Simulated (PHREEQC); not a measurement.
Make-up at 25 °C: 0.018 mol KOH and 0.00031 mol H4SiO4 per kg of water. Closed to the air; pH follows from the charge balance.

Computed with PHREEQC (ion-association model, wateq4f.dat).

Question: Give the saturation index SI = log(IAP/K) of SiO2(a) (SiO2), Chalcedony (SiO2), Quartz (SiO2), before anything precipitates. Which could form?

Answer: SiO2(a) -3.27; Chalcedony -2.43; Quartz -2.00. All of them are undersaturated. (pH 12.19.)

A positive SI says that a solid can form, not how fast.
